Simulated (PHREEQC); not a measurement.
Part of a PHREEQC output (ion-association model, wateq4f.dat) (species under 1e-09 mol/kgw left out):

```
Initial solution 1.

-----------------------------Solution composition------------------------------

	Elements           Molality       Moles

	Cl                3.600e-03   3.600e-03
	K                 1.400e-02   1.400e-02
	P                 1.400e-02   1.400e-02

----------------------------Description of solution----------------------------

                                       pH  =   2.869      Charge balance
                                       pe  =   4.000
                        Activity of water  =   0.999
                 Ionic strength (mol/kgw)  =   1.551e-02
                       Mass of water (kg)  =   1.000e+00
                 Total alkalinity (eq/kg)  =  -3.600e-03
                       Temperature (°C)  =  25.00
                  Electrical balance (eq)  =  -1.991e-12
 Percent error, 100*(Cat-|An|)/(Cat+|An|)  =  -0.00
                               Iterations  =   9
                                  Total H  = 1.110440e+02
                                  Total O  = 5.556222e+01

----------------------------Distribution of species----------------------------

                                               Log       Log       Log    mole V
   Species          Molality    Activity  Molality  Activity     Gamma  cm³/mol

   H+              1.505e-03   1.353e-03    -2.822    -2.869    -0.046      0.00
   H2O             5.551e+01   9.994e-01     1.744    -0.000     0.000     18.07
Cl            3.600e-03
   Cl-             3.600e-03   3.169e-03    -2.444    -2.499    -0.055     (0)
K             1.400e-02
   K+              1.400e-02   1.233e-02    -1.854    -1.909    -0.055     (0)
   KHPO4-          1.313e-08   1.165e-08    -7.882    -7.934    -0.052     (0)
P             1.400e-02
   H2PO4-          1.190e-02   1.056e-02    -1.924    -1.976    -0.052     (0)
   H3PO4           2.096e-03   2.103e-03    -2.679    -2.677     0.002     (0)
   HPO4-2          7.877e-07   4.847e-07    -6.104    -6.315    -0.211     (0)
   KHPO4-          1.313e-08   1.165e-08    -7.882    -7.934    -0.052     (0)

------------------------------Saturation indices-------------------------------

  Phase               SI** log IAP   log K(298 K,   1 atm)

  H2(g)           -13.74    -16.89   -3.15  H2
  H2O(g)           -1.51     -0.00    1.51  H2O
  O2(g)           -55.71    -58.61   -2.89  O2

**For a gas, SI = log10(fugacity). Fugacity = pressure * phi / 1 atm.
  For ideal gases, phi = 1.
```

Question: What share of the P does its main species hold, and what mean charge does dissolved P carry?

Answer: H2PO4- holds 85 % of the P; over all its species the charge per P is -0.85.

No solid was allowed to form. H3PO4, which wateq4f.dat lacks, is added to it with the constant of phreeqc.dat. Rows of some solids may be left out of the saturation table. The pe isn't typed and stays at its default of 4, so the indices of metals, sulfur and redox gases mean little.
